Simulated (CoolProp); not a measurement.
R1234ze(E) at 343.01 K and 2.45 MPa flows at 1 m/s in a round tube of 12.7 mm bore and 45 µm roughness, fully developed (64/Re and Nu = 3.66 if laminar; Colebrook and Gnielinski if turbulent). Each further row changes one setting.

Values from CoolProp's reference Helmholtz-energy equation of state, Thol 2016.

```
case              Reynolds number  Darcy friction factor  pressure drop (Pa/m)  heat-transfer coefficient (W/(m² K))  mass flow (kg/h)
----------------  ---------------  ---------------------  --------------------  ------------------------------------  ----------------
as stated                  114000                 0.0285                  1120                                  3150               456
velocity 2 m/s             229000                 0.0280                  4400                                  6250               911
diameter 25.4 mm           229000                 0.0235                   463                                  2730              1820
```

Viscosity comes from a separate model (Bell 2016), an estimate that may be off by 10 % or more. Thermal conductivity comes from a separate model (Perkins 2011).
